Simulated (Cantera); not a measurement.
An adiabatic, constant-pressure homogeneous reactor starts with C2H4 : O2 : N2 = 1 : 4.92 : 18.5 (molar parts), equivalence ratio 0.61, at 1625 K and 14.0 bar. Integrator tolerance rtol = 1e-08.

Computed with Cantera and GRI-Mech 3.0 (53 species, 325 reactions). GRI-Mech 3.0 was tuned for natural gas; its chemistry of ethylene as a main component is partial and can be far from experiment. The pressure lies above the range GRI-Mech 3.0 was tuned for (to about 10 atm).

**Question.** What does this change do: pressure from 14.0 bar to 9.70 bar?

**Answer.** 
```tsv
quantity	before	after
time of steepest temperature rise	2.74 µs	3.52 µs
temperature at 2.00 s	2788 K	2773 K
equilibrium temperature	2788 K	2773 K
x(C2H4) at 2.00 s	<1e-12 (gas-phase equilibrium <1e-12)	<1e-12 (gas-phase equilibrium <1e-12)
x(O2) at 2.00 s	0.0692 (gas-phase equilibrium 0.0692)	0.0696 (gas-phase equilibrium 0.0696)
x(N2O) at 2.00 s	4.10e-6 (gas-phase equilibrium 4.10e-6)	3.34e-6 (gas-phase equilibrium 3.34e-6)
x(OH) at 2.00 s	0.0109 (gas-phase equilibrium 0.0109)	0.0115 (gas-phase equilibrium 0.0115)
x(NO2) at 2.00 s	2.94e-5 (gas-phase equilibrium 2.94e-5)	2.44e-5 (gas-phase equilibrium 2.44e-5)
x(C2H2) at 2.00 s	<1e-12 (gas-phase equilibrium <1e-12)	<1e-12 (gas-phase equilibrium <1e-12)
```
